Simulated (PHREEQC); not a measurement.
0.04 mol of Quartz (SiO2) reacts with 1 kg of water at 60 °C by the database's rate law, with 31 m² per mol, salt factor 1. Oxygen is held at 0.21 atm. No CO2 enters from the air. Nothing may precipitate in this run.

Base run: PHREEQC, ion-association model, phreeqc.dat. Each further column changes one thing. The table gives dissolved Si (mol/kgw).

| time (s) | base | surface area ten times larger | temperature from 60 to 75 °C |
|---|---|---|---|
| 3000 | 3.43e-9 | 3.43e-8 | 1.39e-8 |
| 4750 | 5.42e-9 | 5.42e-8 | 2.20e-8 |
| 7540 | 8.61e-9 | 8.61e-8 | 3.49e-8 |
| 11900 | 1.36e-8 | 1.36e-7 | 5.51e-8 |
| 30000 | 3.43e-8 | 3.42e-7 | 1.39e-7 |
| 47500 | 5.42e-8 | 5.42e-7 | 2.20e-7 |
| 75400 | 8.61e-8 | 8.60e-7 | 3.49e-7 |
| 119000 | 1.36e-7 | 1.36e-6 | 5.50e-7 |
| 189000 | 2.16e-7 | 2.15e-6 | 8.74e-7 |
| 300000 | 3.42e-7 | 3.41e-6 | 1.39e-6 |
| 754000 | 8.60e-7 | 8.49e-6 | 3.48e-6 |
| 1190000 | 1.36e-6 | 1.33e-5 | 5.47e-6 |
| 1890000 | 2.15e-6 | 2.08e-5 | 8.66e-6 |
| 3000000 | 3.41e-6 | 3.24e-5 | 1.37e-5 |

Constants without temperature data keep their 25 °C values here.
